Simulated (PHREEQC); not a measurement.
Consider water at 46 °C with 0.41 mol/kgw CuSO4 and 0.00047 mol/kgw Na2B4O7. Closed to the air; pH follows from the charge balance.

Equilibrium calculation in PHREEQC: ion-association model, wateq4f.dat.

Give the saturation index SI = log(IAP/K) of Tenorite (CuO), Chalcanthite (CuSO4:5H2O), before anything precipitates. Which could form?

Tenorite +0.36; Chalcanthite -0.39. Supersaturated: Tenorite. (pH 4.33.)

Ionic strength above about 0.7 mol/kgw puts this run outside the model's range. Away from 25 °C the constants follow the database's enthalpies or fits; those with neither stay at their 25 °C values.

A positive SI says that a solid can form, not how fast.
